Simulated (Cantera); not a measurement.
Cantera run:

```python
import numpy as np
import cantera as ct

gas_names = """
    Br Br2 H HBr H2 Si SiBr SiBr2 SiBr3 SiBr4 SiH SiHBr3 SiH2 SiH2Br2 SiH3 SiH3Br SiH4 Si2 Si3
""".split()
cond_names = """
    Br2(cr) Br2(L) Si(cr) Si(L)
""".split()


# ... load() reads the species with a 1 bar reference pressure and builds the phases ...
atoms = {
    'Si': {'Si': 1},
    'HBr': {'H': 1, 'Br': 1},
}
top_T = {}  # K; cautious upper limits of use, not melting points


# ... equilibrate(T, P, feed) seeds the gas with the atoms and calls Mixture.equilibrate('TP', solver="vcs", rtol=1e-11, max_steps=5000) ...
results = []
feed = {'Si': 1, 'HBr': 1.4}  # mol
P = 21  # Pa
for T in [873, 923, 973, 1023, 1073, 1123, 1173, 1223]:
    mix = equilibrate(T, P, feed)
    results.append((T, P, feed, dict(zip(mix.species_names, mix.species_moles))))

top = {s: max(r[3][s] / sum(r[3][g] for g in gas_names) for r in results) for s in gas_names}
cols = sorted((s for s in top if top[s] > 0.0001), key=lambda s: -top[s])[:7]
seen = [c for c in cond_names if any(r[3].get(c, 0) > 1e-12 for r in results)]
print("log10 of partial pressures in bar; condensed amounts in mol")
print(f"{'T/K':>10s}" + "".join(f"{s[:9]:>10s}" for s in cols + seen))
for T, P, feed, n in results:
    ng = sum(n[g] for g in gas_names)
    print(f"{T:10.4g}" + "".join(f"{np.log10(max(n[s] / ng * P / 1e5, 1e-99)):10.3f}" for s in cols)
          + "".join(f"{n.get(c, 0):10.4g}" for c in seen))
```

Output:

```
log10 of partial pressures in bar; condensed amounts in mol
       T/K        H2     SiBr2     SiBr4       HBr     SiBr3    SiHBr3        Br    Si(cr)
       873    -3.885    -5.995    -4.193    -4.875    -6.533    -6.122    -9.500    0.6631
       923    -3.904    -5.520    -4.222    -4.682    -6.206    -6.136    -8.807    0.6673
       973    -3.932    -5.108    -4.273    -4.521    -5.932    -6.174    -8.190    0.6668
      1023    -3.971    -4.761    -4.366    -4.395    -5.721    -6.249    -7.646    0.6543
      1073    -4.019    -4.487    -4.531    -4.308    -5.591    -6.385    -7.172    0.6227
      1123    -4.065    -4.300    -4.803    -4.260    -5.564    -6.601    -6.771     0.576
      1173    -4.096    -4.197    -5.187    -4.244    -5.641    -6.894    -6.437    0.5341
      1223    -4.108    -4.152    -5.636    -4.246    -5.784    -7.227    -6.155    0.5097
```

Cantera equilibrium calculation (NASA polynomials, part measured and part estimated; ideal gas, pure solids and liquids). The tables' values for SiBr3 are old estimates; treat these amounts as uncertain.
